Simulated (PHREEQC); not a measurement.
PHREEQC input (ion-association model, wateq4f.dat):

```
SOLUTION 1
  temp 25
  units mol/kgw
  pH 7 charge
  C(4) 0.095
  K 0.095
  F 0.00012
  Na 0.00012
END
```

Output (species under 1e-10 mol/kgw left out):

```
Initial solution 1.

-----------------------------Solution composition------------------------------

	Elements           Molality       Moles

	C(4)              9.500e-02   9.500e-02
	F                 1.200e-04   1.200e-04
	K                 9.500e-02   9.500e-02
	Na                1.200e-04   1.200e-04

----------------------------Description of solution----------------------------

                                       pH  =   8.132      Charge balance
                                       pe  =   4.000
                        Activity of water  =   0.997
                 Ionic strength (mol/kgw)  =   9.631e-02
                       Mass of water (kg)  =   1.000e+00
                 Total alkalinity (eq/kg)  =   9.500e-02
                       Total CO2 (mol/kg)  =   9.500e-02
                       Temperature (°C)  =  25.00
                  Electrical balance (eq)  =  -9.195e-11
 Percent error, 100*(Cat-|An|)/(Cat+|An|)  =  -0.00
                               Iterations  =   6
                                  Total H  = 1.111051e+02
                                  Total O  = 5.579003e+01

----------------------------Distribution of species----------------------------

                                               Log       Log       Log    mole V
   Species          Molality    Activity  Molality  Activity     Gamma  cm³/mol

   OH-             1.767e-06   1.351e-06    -5.753    -5.869    -0.117     (0)
   H+              8.932e-09   7.386e-09    -8.049    -8.132    -0.083      0.00
   H2O             5.551e+01   9.968e-01     1.744    -0.001     0.000     18.07
C(4)          9.500e-02
   HCO3-           9.261e-02   7.321e-02    -1.033    -1.135    -0.102     (0)
   CO2             1.193e-03   1.220e-03    -2.923    -2.914     0.010     (0)
   CO3-2           1.190e-03   4.649e-04    -2.924    -3.333    -0.408     (0)
   NaHCO3          3.646e-06   3.728e-06    -5.438    -5.429     0.010     (0)
   NaCO3-          9.914e-07   7.837e-07    -6.004    -6.106    -0.102     (0)
F             1.200e-04
   F-              1.200e-04   9.173e-05    -3.921    -4.037    -0.117     (0)
   NaF             4.674e-09   4.779e-09    -8.330    -8.321     0.010     (0)
   HF              9.938e-10   1.016e-09    -9.003    -8.993     0.010     (0)
K             9.500e-02
   K+              9.500e-02   7.286e-02    -1.022    -1.137    -0.115     (0)
Na            1.200e-04
   Na+             1.154e-04   9.054e-05    -3.938    -4.043    -0.105     (0)
   NaHCO3          3.646e-06   3.728e-06    -5.438    -5.429     0.010     (0)
   NaCO3-          9.914e-07   7.837e-07    -6.004    -6.106    -0.102     (0)
   NaF             4.674e-09   4.779e-09    -8.330    -8.321     0.010     (0)

------------------------------Saturation indices-------------------------------

  Phase               SI** log IAP   log K(298 K,   1 atm)

  CO2(g)           -1.45     -2.91   -1.47  CO2
  H2(g)           -24.26    -27.41   -3.15  H2
  H2O(g)           -1.51     -0.00    1.51  H2O
  Nahcolite        -4.63     -5.18   -0.55  NaHCO3
  Natron          -10.12    -11.43   -1.31  Na2CO3:10H2O
  O2(g)           -34.66    -37.56   -2.89  O2
  Thermonatrite   -11.55    -11.42    0.12  Na2CO3:H2O
  Trona           -15.81    -16.60   -0.80  NaHCO3:Na2CO3:2H2O

**For a gas, SI = log10(fugacity). Fugacity = pressure * phi / 1 atm.
  For ideal gases, phi = 1.
```

This is a speciation only: nothing precipitates in the calculation. Species that the database lacks are ignored. Rows of some solids may be left out of the saturation table. The pe isn't typed and stays at its default of 4, so the indices of metals, sulfur and redox gases mean little.
